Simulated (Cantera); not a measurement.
A Cantera script and what it prints.

```python
import numpy as np
import cantera as ct

gas_names = """
    NbO2 N2O NO2 N2 N NO
""".split()
cond_names = """
    Nb(cr) Nb(L) NbO(s) NbO(L) Nb2O5(s) Nb2O5(L) NbO2(I) NbO2(II) NbO2(III) NbO2(L)
""".split()


# ... load() reads the species with a 1 bar reference pressure and builds the phases ...
species = {s.name: s for s in load("nasa_gas.yaml", gas_names) + load("nasa_condensed.yaml", cond_names)}
# Each term lists the table entries of one substance; the one whose range holds T is used.
reactions = {
    '3 NbO2(g) + 2 N2O(g) = 3 Nb + 4 NO2(g)':
        [(-3, ['NbO2']), (-2, ['N2O']), (3, ['Nb(cr)', 'Nb(L)']), (4, ['NO2'])],
    '3 N2O(g) + 2 NbO = 3 N2(g) + Nb2O5':
        [(-3, ['N2O']), (-2, ['NbO(s)', 'NbO(L)']), (3, ['N2']), (1, ['Nb2O5(s)', 'Nb2O5(L)'])],
    'NbO2 + 2 N(g) = 2 NO(g) + Nb':
        [(-1, ['NbO2(I)', 'NbO2(II)', 'NbO2(III)', 'NbO2(L)']), (-2, ['N']), (2, ['NO']), (1, ['Nb(cr)', 'Nb(L)'])],
}


def pick(names, T):
    return next(species[n] for n in names if species[n].thermo.min_temp <= T <= species[n].thermo.max_temp)


results = []
for label, terms in reactions.items():
    print(label)
    print("     T/K   dH/kJ  dS/(J/K)   dG/kJ   log10 K")
    for T in [1398, 1498, 1598, 1698, 1798, 1898, 1998, 2098, 2198, 2298]:
        used = [(nu, pick(names, T)) for nu, names in terms]
        dH = sum(nu * s.thermo.h(T) for nu, s in used) / 1e6
        dS = sum(nu * s.thermo.s(T) for nu, s in used) / 1e3
        dG = dH - T * dS / 1e3
        logK = -dG * 1e6 / (ct.gas_constant * T * np.log(10))
        results.append((label, T, dH, dS, dG, logK, [s.name for _, s in used]))
        print(f"{T:8g} {dH:8.1f} {dS:8.1f} {dG:8.1f} {logK:8.2f}")
```

It prints:

```
3 NbO2(g) + 2 N2O(g) = 3 Nb + 4 NO2(g)
     T/K   dH/kJ  dS/(J/K)   dG/kJ   log10 K
    1398    591.0   -166.9    824.3   -30.80
    1498    593.5   -165.2    840.9   -29.32
    1598    596.2   -163.4    857.4   -28.02
    1698    599.2   -161.6    873.6   -26.87
    1798    602.3   -159.8    889.7   -25.85
    1898    605.7   -158.0    905.6   -24.92
    1998    609.3   -156.1    921.3   -24.08
    2098    613.3   -154.2    936.8   -23.32
    2198    617.5   -152.2    952.1   -22.63
    2298    622.1   -150.2    967.2   -21.99
3 N2O(g) + 2 NbO = 3 N2(g) + Nb2O5
     T/K   dH/kJ  dS/(J/K)   dG/kJ   log10 K
    1398  -1296.4    -23.8  -1263.1    47.19
    1498  -1296.6    -23.9  -1260.7    43.96
    1598  -1297.0    -24.2  -1258.3    41.13
    1698  -1297.6    -24.6  -1255.9    38.63
    1798  -1193.4     33.8  -1254.2    36.44
    1898  -1188.6     36.4  -1257.7    34.61
    1998  -1183.9     38.8  -1261.5    32.98
    2098  -1179.5     41.0  -1265.4    31.51
    2198  -1175.3     42.9  -1269.6    30.17
    2298  -1342.0    -32.5  -1267.2    28.80
NbO2 + 2 N(g) = 2 NO(g) + Nb
     T/K   dH/kJ  dS/(J/K)   dG/kJ   log10 K
    1398     -1.1     54.7    -77.7     2.90
    1498     -3.5     53.1    -83.0     2.90
    1598     -5.8     51.6    -88.3     2.89
    1698     -7.9     50.3    -93.4     2.87
    1798     -9.9     49.2    -98.4     2.86
    1898    -11.9     48.1   -103.2     2.84
    1998    -13.7     47.2   -108.0     2.82
    2098    -15.5     46.3   -112.7     2.80
    2198   -109.4      3.1   -116.3     2.76
    2298   -112.0      2.0   -116.5     2.65
```

Standard-state values (1 bar) from the NASA 1993 polynomials, evaluated with Cantera. NbO: taken at fixed stoichiometry. Condensed species are held in their standard states even where they would react or evaporate.
